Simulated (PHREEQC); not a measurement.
PHREEQC input (ion-association model, phreeqc.dat):

```
SOLUTION 1
  temp 25
  units mol/kgw
  pH 7 charge
  C(4) 0.0034091
  K 0.0068
  Si 1.6e-05
  N(-3) 4.2e-05
END
```

Output (species under 1e-10 mol/kgw left out):

```
Initial solution 1.

-----------------------------Solution composition------------------------------

	Elements           Molality       Moles

	C(4)              3.409e-03   3.409e-03
	K                 6.800e-03   6.800e-03
	N(-3)             4.200e-05   4.200e-05
	Si                1.600e-05   1.600e-05

----------------------------Description of solution----------------------------

                                       pH  =  10.782      Charge balance
                                       pe  =   4.000
    Specific Conductance (µS/cm,  25°C)  = 958
                        Density (g/cm³)  =   0.99746
                               Volume (L)  =   1.00303
                        Activity of water  =   1.000
                 Ionic strength (mol/kgw)  =   9.501e-03
                       Mass of water (kg)  =   1.000e+00
                 Total alkalinity (eq/kg)  =   6.842e-03
                       Total CO2 (mol/kg)  =   3.409e-03
                       Temperature (°C)  =  25.00
                  Electrical balance (eq)  =   2.168e-18
 Percent error, 100*(Cat-|An|)/(Cat+|An|)  =   0.00
                               Iterations  =   9
                                  Total H  = 1.110140e+02
                                  Total O  = 5.551719e+01

----------------------------Distribution of species----------------------------

                                               Log       Log       Log    mole V
   Species          Molality    Activity  Molality  Activity     Gamma  cm³/mol

   OH-             6.785e-04   6.121e-04    -3.168    -3.213    -0.045     -4.04
   H2O             5.551e+01   9.998e-01     1.744    -0.000     0.000     18.07
C(4)          3.409e-03
   CO3-2           2.699e-03   1.827e-03    -2.569    -2.738    -0.170     -5.02
   HCO3-           7.100e-04   6.440e-04    -3.149    -3.191    -0.042     24.77
   CO2             2.389e-08   2.394e-08    -7.622    -7.621     0.001     34.43
K             6.800e-03
   K+              6.800e-03   6.137e-03    -2.167    -2.212    -0.045      9.07
N(-3)         4.200e-05
   NH3             4.068e-05   4.077e-05    -4.391    -4.390     0.001     24.42
   NH4+            1.315e-06   1.183e-06    -5.881    -5.927    -0.046     18.02
Si            1.600e-05
   H3SiO4-         1.446e-05   1.306e-05    -4.840    -4.884    -0.044     28.04
   H4SiO4          1.461e-06   1.465e-06    -5.835    -5.834     0.001     52.08
   H2SiO4-2        7.942e-08   5.375e-08    -7.100    -7.270    -0.170     (0)

------------------------------Saturation indices-------------------------------

  Phase               SI** log IAP   log K(298 K,   1 atm)

  Chalcedony       -2.28     -5.83   -3.55  SiO2
  CO2(g)           -6.15     -7.62   -1.47  CO2
  H2(g)           -29.61    -32.71   -3.10  H2
  H2O(g)           -1.50     -0.00    1.50  H2O
  NH3(g)           -6.19     -4.39    1.80  NH3
  O2(g)           -24.06    -26.95   -2.89  O2
  Quartz           -1.85     -5.83   -3.98  SiO2
  SiO2(a)          -3.12     -5.83   -2.71  SiO2

**For a gas, SI = log10(fugacity). Fugacity = pressure * phi / 1 atm.
  For ideal gases, phi = 1.
```

Precipitation was switched off in this run. Species that the database lacks are ignored. Rows of some solids may be left out of the saturation table. The pe isn't typed and stays at its default of 4, so the indices of metals, sulfur and redox gases mean little.
